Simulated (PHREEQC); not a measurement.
PHREEQC input (Pitzer model, pitzer.dat):

```
SOLUTION 1
  temp 20
  units mmol/kgw
  pH 7 charge
  B 66
  Na 33
  C(4) 1 CO2(g) -1
END
```

Output:

```
Initial solution 1.

-----------------------------Solution composition------------------------------

	Elements           Molality       Moles

	B                 6.600e-02   6.600e-02
	C(4)              3.583e-02   3.583e-02  Equilibrium with CO2(g)
	Na                3.300e-02   3.300e-02

----------------------------Description of solution----------------------------

                                       pH  =   7.259      Charge balance
                                       pe  =   4.000
    Specific Conductance (µS/cm,  20°C)  = 2426
                        Density (g/cm³)  =   1.00178
                               Volume (L)  =   1.00517
                        Activity of water  =   0.998
                 Ionic strength (mol/kgw)  =   3.305e-02
                       Mass of water (kg)  =   1.000e+00
                 Total alkalinity (eq/kg)  =   3.300e-02
                       Total CO2 (mol/kg)  =   3.583e-02
                       Temperature (°C)  =  20.00
                  Electrical balance (eq)  =   2.846e-14
 Percent error, 100*(Cat-|An|)/(Cat+|An|)  =   0.00
                               Iterations  =  12
                         Gamma iterations  =   3
                      Osmotic coefficient  =   0.98318
                         Density of water  =   0.99820
                                  Total H  = 1.112422e+02
                                  Total O  = 5.580824e+01

----------------------------Distribution of species----------------------------

                                                    MacInnes  MacInnes
                                MacInnes       Log       Log       Log    mole V
   Species          Molality    Activity  Molality  Activity     Gamma  cm³/mol

   OH-             1.494e-07   1.241e-07    -6.826    -6.906    -0.081     -4.16
   H+              7.057e-08   5.505e-08    -7.151    -7.259    -0.108      0.00
   H2O             5.551e+01   9.976e-01     1.744    -0.001     0.000     18.05
B             6.600e-02
   B(OH)3          6.460e-02   6.418e-02    -1.190    -1.193    -0.003     38.83
   B(OH)4-         8.219e-04   6.709e-04    -3.085    -3.173    -0.088     (0)
   B3O3(OH)4-      1.908e-04   1.431e-04    -3.719    -3.844    -0.125     (0)
   B4O5(OH)4-2     1.062e-06   4.143e-07    -5.974    -6.383    -0.409     (0)
C(4)          3.583e-02
   HCO3-           3.188e-02   3.016e-02    -1.496    -1.521    -0.024     24.53
   CO2             3.893e-03   3.914e-03    -2.410    -2.407     0.002     34.19
   CO3-2           5.200e-05   2.253e-05    -4.284    -4.647    -0.363     -3.77
Na            3.300e-02
   Na+             3.300e-02   2.931e-02    -1.481    -1.533    -0.051     -1.55

------------------------------Saturation indices-------------------------------

  Phase               SI** log IAP   log K(293 K,   1 atm)

  Borax            -5.79      6.68   12.46  Na2(B4O5(OH)4):8H2O
  Boric_acid,s     -1.16     -1.19   -0.03  B(OH)3
  CO2(g)           -1.00     -2.41   -1.41  CO2	 Pressure   0.1 atm, phi 0.999
  H2O(g)           -1.63     -0.00    1.63  H2O
  NaB5O8:5H2O      -6.13     -0.23    5.89  NaB5O8:5H2O
  NaBO2:4H2O       -5.04      4.53    9.57  NaBO2:4H2O
  Nahcolite        -2.70    -13.44  -10.74  NaHCO3
  Natron           -6.90     -7.72   -0.82  Na2CO3:10H2O
  Trona            -9.77    -21.15  -11.38  Na3H(CO3)2:2H2O

**For a gas, SI = log10(fugacity). Fugacity = pressure * phi / 1 atm.
  For ideal gases, phi = 1.
```

No solid was allowed to form. Rows of some solids may be left out of the saturation table. The pe isn't typed and stays at its default of 4, so the indices of metals, sulfur and redox gases mean little.
